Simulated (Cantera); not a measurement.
Cantera with NASA thermochemical tables; ideal gases at 1 bar, condensed phases pure. Values are per mole of reaction as written; species without (g) are pure solids or liquids, kept so even where they would boil at 1 bar.

FeS₂ → Fe + 2 S

```json
[
 {"T (K)": "300", "ΔH° (kJ)": "[?]", "ΔS° (J/K)": "[?]", "ΔG° (kJ)": "[?]", "log10 K": "[?]", "condensed phases": "FeS₂(s), Fe(α), S(s)"},
 {"T (K)": "375", "ΔH° (kJ)": "173.0", "ΔS° (J/K)": "42.6", "ΔG° (kJ)": "157.0", "log10 K": "-21.87", "condensed phases": "FeS₂(s), Fe(α), S(s)"},
 {"T (K)": "475", "ΔH° (kJ)": "179.5", "ΔS° (J/K)": "58.7", "ΔG° (kJ)": "151.7", "log10 K": "-16.68", "condensed phases": "FeS₂(s), Fe(α), S(l)"},
 {"T (K)": "575", "ΔH° (kJ)": "[?]", "ΔS° (J/K)": "[?]", "ΔG° (kJ)": "[?]", "log10 K": "[?]", "condensed phases": "FeS₂(s), Fe(α), S(l)"},
 {"T (K)": "675", "ΔH° (kJ)": "185.8", "ΔS° (J/K)": "70.0", "ΔG° (kJ)": "138.6", "log10 K": "-10.73", "condensed phases": "FeS₂(s), Fe(α), S(l)"},
 {"T (K)": "775", "ΔH° (kJ)": "187.7", "ΔS° (J/K)": "72.6", "ΔG° (kJ)": "131.5", "log10 K": "-8.86", "condensed phases": "FeS₂(s), Fe(α), S(l)"},
 {"T (K)": "875", "ΔH° (kJ)": "[?]", "ΔS° (J/K)": "[?]", "ΔG° (kJ)": "[?]", "log10 K": "[?]", "condensed phases": "FeS₂(s), Fe(α), S(l)"}
]
```

Question: What belongs in the gaps?

Answer: 
- 300, ΔH° (kJ): 171.6
- 300, ΔS° (J/K): 38.6
- 300, ΔG° (kJ): 160.0
- 300, log10 K: -27.86
- 575, ΔH° (kJ): 183.3
- 575, ΔS° (J/K): 65.8
- 575, ΔG° (kJ): 145.4
- 575, log10 K: -13.21
- 875, ΔH° (kJ): 190.1
- 875, ΔS° (J/K): 75.4
- 875, ΔG° (kJ): 124.1
- 875, log10 K: -7.41
